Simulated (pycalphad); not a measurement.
The Mn-Si system

Source of the numbers: pycalphad with the COST 507 light-alloy database (1999); pressure 1 atm. No gas phase is included, though pure Mn would boil below 2350 K. These are 1990s assessments: newer ones move some temperatures and phases. Kinetics are ignored, which matters at the lower temperatures.

Phases 1 to 3 are ordered by rising Si content. The map covers 500 K to 2350 K; reactions that its mapper missed or could not classify are not listed.

| reaction on cooling | T (K) | Si in phase 1 (at.%) | Si in phase 2 (at.%) | Si in phase 3 (at.%) |
|---|---|---|---|---|
| liquid → MN5SI3 + MNSI | 1513.4 | 37.5 | 43.9 | 50.0 |
| bcc + liquid → β-Mn | ___ | 3.5 | 4.7 | 8.0 |
| bcc + β-Mn → fcc | 1426.6 | 2.4 | 2.5 | 3.3 |
| MNSI + liquid → MN11SI19 | ___ | 50.0 | 63.3 | 63.9 |
| liquid → MN11SI19 + diamond (Si) | 1417.1 | 63.3 | 67.4 | 100 |
| liquid + MN5SI3 → MN3SI | 1348.0 | 23.9 | 25.0 | 37.5 |
| β-Mn + liquid → MN9SI2 | 1312.7 | 14.1 | 17.5 | 19.1 |
| liquid → MN9SI2 + MN3SI | 1309.3 | 17.5 | 19.7 | 25.0 |
| β-Mn → α-Mn + MN6SI | 870.6 | 7.5 | 8.7 | 15.0 |

### Question
Some entries are withheld; supply them.

### Answer

- bcc + liquid → β-Mn, T (K): 1445.4
- MNSI + liquid → MN11SI19, T (K): 1423.4

Database names, with the compositions (at.%) that they take in these runs: MN5SI3: Mn 62 Si 37; MNSI: Mn 50 Si 50; MN11SI19: Si 63 Mn 37; MN3SI: Mn 75 Si 25; MN9SI2: Mn 82 Si 18; MN6SI: Mn 85 Si 15.
